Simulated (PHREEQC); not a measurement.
0.088 g of hydrous ferric oxide (600 m²/g; 0.2 weak and 0.005 strong sites per Fe, Dzombak-Morel constants, diffuse double layer) in 1 kg of water with 0.01 mol/kgw of an inert sodium salt and 6.6e-07 mol/kgw Ag2SO4, 4.7e-07 mol/kgw ZnSO4 and 4.9e-05 mol/kgw CuSO4, at 25 °C; the pH is set by adding NaOH or the inert anion's acid. Oxygen is held at 0.21 atm. CO2 from the air is kept out. Nothing may precipitate in this run.

Base run: PHREEQC, ion-association model, wateq4f.dat. Each further column changes one thing. The table gives Cu sorbed (%).

| pH | base | no electrostatic term (-no_edl) | background salt from 0.01 to 0.001 mol/kgw | oxide from 0.088 to 0.44 g/kgw | 8.8e-05 mol/kgw NaH2PO4 added |
|---|---|---|---|---|---|
| 4 | 1.1 | 1.4 | 1.2 | 4.5 | 1.2 |
| 5.33 | 38.4 | 56.6 | 40.6 | 79.1 | 39.1 |
| 6 | 84.5 | 95.7 | 85.9 | 98.0 | 88.9 |
| 6.67 | 97.4 | 99.7 | 97.6 | 99.8 | 99.1 |
| 8 | 98.1 | ? | ? | 99.9 | 99.7 |
| 9.33 | 97.4 | 82.0 | 97.6 | 99.9 | 98.7 |
| 10 | 96.8 | 27.4 | 97.4 | 99.9 | 97.1 |
| 10.67 | 95.3 | ? | 96.8 | 99.8 | 95.3 |
| 12 | 73.2 | 0.0 | 80.0 | 98.3 | 73.0 |

Complete the blanks.


- 8, no electrostatic term (-no_edl): 99.6
- 8, background salt from 0.01 to 0.001 mol/kgw: 97.9
- 10.67, no electrostatic term (-no_edl): 4.3

In at least one series the solution becomes supersaturated in solids that the run did not let form, among them Tenorite. The database's constant for dissolved Cu(OH)2 is higher than later reviews accept. H3PO4, which wateq4f.dat lacks, is added to it with the constant of phreeqc.dat. The database has no phosphate complexes of Cu, Zn, Ag.
